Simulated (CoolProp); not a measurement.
A single-stage vapour-compression cycle with acetone: evaporating at 275.15 K (dew point), condensing at 333.15 K (bubble point), superheat 8 K, subcooling 5 K, compressor efficiency 0.6, no pressure losses. Each further row changes one setting.

Values from CoolProp's reference Helmholtz-energy equation of state, Lemmon 2006. It is a short technical equation, of lower accuracy than the large ones.

```
case                              cooling COP  pressure ratio  discharge temperature (K)  refrigerating effect (kJ/kg)  volumetric capacity (kJ/m³)
--------------------------------  -----------  --------------  -------------------------  ----------------------------  ---------------------------
as stated                                2.47            11.2                      412.9                           453                          117
evaporating temperature 280.15 K          [?]            8.68                      404.8                           [?]                          150
condensing temperature 328.15 K           [?]             [?]                      403.8                           464                          120
subcooling 10 K                          2.53            11.2                      412.9                           464                          120
superheat 18 K                           2.46            11.2                        [?]                           [?]                          [?]
compressor efficiency 0.5                 [?]            11.2                      434.5                           453                          117
```

**Question.** Complete the blanks.

**Answer.** 
- evaporating temperature 280.15 K, cooling COP: 2.80
- evaporating temperature 280.15 K, refrigerating effect (kJ/kg): 459
- condensing temperature 328.15 K, cooling COP: 2.75
- condensing temperature 328.15 K, pressure ratio: 9.45
- superheat 18 K, discharge temperature (K): 424.4
- superheat 18 K, refrigerating effect (kJ/kg): 466
- superheat 18 K, volumetric capacity (kJ/m³): 116
- compressor efficiency 0.5, cooling COP: 2.06
